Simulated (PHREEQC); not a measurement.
PHREEQC input (ion-association model, wateq4f.dat):

```
SOLUTION 1
  temp 25
  units mmol/kgw
  pH 7 charge
  Na 10
  B 22
  Si 0.0018
END
```

Output:

```
Initial solution 1.

-----------------------------Solution composition------------------------------

	Elements           Molality       Moles

	B                 2.200e-02   2.200e-02
	Na                1.000e-02   1.000e-02
	Si                1.800e-06   1.800e-06

----------------------------Description of solution----------------------------

                                       pH  =   9.112      Charge balance
                                       pe  =   4.000
                        Activity of water  =   0.999
                 Ionic strength (mol/kgw)  =   1.000e-02
                       Mass of water (kg)  =   1.000e+00
                 Total alkalinity (eq/kg)  =   1.000e-02
                       Temperature (°C)  =  25.00
                  Electrical balance (eq)  =  -4.290e-16
 Percent error, 100*(Cat-|An|)/(Cat+|An|)  =  -0.00
                               Iterations  =   7
                                  Total H  = 1.110685e+02
                                  Total O  = 5.557224e+01

----------------------------Distribution of species----------------------------

                                               Log       Log       Log    mole V
   Species          Molality    Activity  Molality  Activity     Gamma  cm³/mol

   OH-             1.437e-05   1.293e-05    -4.843    -4.888    -0.046     (0)
   H+              8.469e-10   7.735e-10    -9.072    -9.112    -0.039      0.00
   H2O             5.551e+01   9.995e-01     1.744    -0.000     0.000     18.07
B             2.200e-02
   H3BO3           1.201e-02   1.204e-02    -1.920    -1.919     0.001     (0)
   H2BO3-          9.985e-03   8.958e-03    -2.001    -2.048    -0.047     (0)
H(0)          8.453e-30
   H2              4.226e-30   4.236e-30   -29.374   -29.373     0.001     (0)
Na            1.000e-02
   Na+             1.000e-02   9.030e-03    -2.000    -2.044    -0.044     (0)
O(0)          4.630e-34
   O2              2.315e-34   2.321e-34   -33.635   -33.634     0.001     (0)
Si            1.800e-06
   H4SiO4          1.485e-06   1.489e-06    -5.828    -5.827     0.001     (0)
   H3SiO4-         3.148e-07   2.838e-07    -6.502    -6.547    -0.045     (0)
   H2SiO4-2        3.719e-11   2.495e-11   -10.430   -10.603    -0.173     (0)

------------------------------Saturation indices-------------------------------

  Phase               SI** log IAP   log K(298 K,   1 atm)

  Chalcedony       -2.28     -5.83   -3.55  SiO2
  Cristobalite     -2.24     -5.83   -3.59  SiO2
  H2(g)           -26.22    -29.37   -3.15  H2
  H2O(g)           -1.51     -0.00    1.51  H2O
  O2(g)           -30.74    -33.63   -2.89  O2
  Quartz           -1.85     -5.83   -3.98  SiO2
  Silicagel        -2.81     -5.83   -3.02  SiO2
  SiO2(a)          -3.11     -5.83   -2.71  SiO2

**For a gas, SI = log10(fugacity). Fugacity = pressure * phi / 1 atm.
  For ideal gases, phi = 1.
```

This is a speciation only: nothing precipitates in the calculation. Rows of some solids may be left out of the saturation table. The pe isn't typed and stays at its default of 4, so the indices of metals, sulfur and redox gases mean little.
